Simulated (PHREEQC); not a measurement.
PHREEQC input (ion-association model, wateq4f.dat):

```
SOLUTION 1
  temp 10
  units mol/kgw
  pH 7 charge
  S(-2) 0.088
  N(-3) 0.088
  Cl 0.19
  Na 0.190039
  As(3) 3.9e-05
END
```

Output (species under 1e-12 mol/kgw left out):

```
Initial solution 1.

-----------------------------Solution composition------------------------------

	Elements           Molality       Moles

	As(3)             3.900e-05   3.900e-05
	Cl                1.900e-01   1.900e-01
	N(-3)             8.800e-02   8.800e-02
	Na                1.900e-01   1.900e-01
	S(-2)             8.800e-02   8.800e-02

----------------------------Description of solution----------------------------

                                       pH  =   8.423      Charge balance
                                       pe  =   4.000
                        Activity of water  =   0.991
                 Ionic strength (mol/kgw)  =   2.749e-01
                       Mass of water (kg)  =   1.000e+00
                 Total alkalinity (eq/kg)  =   8.804e-02
                       Temperature (°C)  =  10.00
                  Electrical balance (eq)  =  -6.096e-10
 Percent error, 100*(Cat-|An|)/(Cat+|An|)  =  -0.00
                               Iterations  =  10
                                  Total H  = 1.114524e+02
                                  Total O  = 5.550626e+01

----------------------------Distribution of species----------------------------

                                               Log       Log       Log    mole V
   Species          Molality    Activity  Molality  Activity     Gamma  cm³/mol

   OH-             1.118e-06   7.675e-07    -5.952    -6.115    -0.163     (0)
   H+              4.784e-09   3.776e-09    -8.320    -8.423    -0.103      0.00
   H2O             5.551e+01   9.905e-01     1.744    -0.004     0.000     18.02
As(3)         3.900e-05
   AsS(OH)(HS)-    3.900e-05   2.821e-05    -4.409    -4.550    -0.141     (0)
   H3AsO3          1.856e-12   1.977e-12   -11.731   -11.704     0.027     (0)
Cl            1.900e-01
   Cl-             1.900e-01   1.317e-01    -0.721    -0.880    -0.159     (0)
N(-3)         8.800e-02
   NH4+            8.490e-02   6.291e-02    -1.071    -1.201    -0.130     (0)
   NH3             3.105e-03   3.105e-03    -2.508    -2.508     0.000     (0)
Na            1.900e-01
   Na+             1.900e-01   1.395e-01    -0.721    -0.856    -0.134     (0)
S(-2)         8.800e-02
   HS-             8.489e-02   5.828e-02    -1.071    -1.234    -0.163     (0)
   H2S             3.030e-03   3.228e-03    -2.519    -2.491     0.027     (0)
   AsS(OH)(HS)-    3.900e-05   2.821e-05    -4.409    -4.550    -0.141     (0)
   S-2             2.310e-06   6.320e-07    -5.636    -6.199    -0.563     (0)

------------------------------Saturation indices-------------------------------

  Phase               SI** log IAP   log K(283 K,   1 atm)

  Arsenolite      -21.74    -23.40   -1.66  As2O3
  As2S3(am)        -5.19    -52.36  -47.17  As2S3
  As_native       -35.36    -48.96  -13.60  As
  Claudetite      -21.79    -23.40   -1.60  As2O3
  H2(g)           -24.85    -27.93   -3.08  H2
  H2O(g)           -1.92     -0.00    1.92  H2O
  H2S(g)           -1.67     -2.49   -0.82  H2S
  Halite           -3.28     -1.74    1.55  NaCl
  NH3(g)           -4.60     -2.51    2.09  NH3
  O2(g)           -38.86    -41.63   -2.77  O2
  Orpiment         -3.61    -52.36  -48.74  As2S3
  Realgar         -12.63    -33.77  -21.14  AsS
  Sulfur           17.13      1.80  -15.33  S

**For a gas, SI = log10(fugacity). Fugacity = pressure * phi / 1 atm.
  For ideal gases, phi = 1.
```

No solid was allowed to form. Constants without temperature data keep their 25 °C values here. The polysulfide entries of wateq4f.dat were taken out for this run. Rows of some solids may be left out of the saturation table. The pe isn't typed and stays at its default of 4, so the indices of metals, sulfur and redox gases mean little. Solids whose constants lack an enthalpy keep their 25 °C log K in the table.
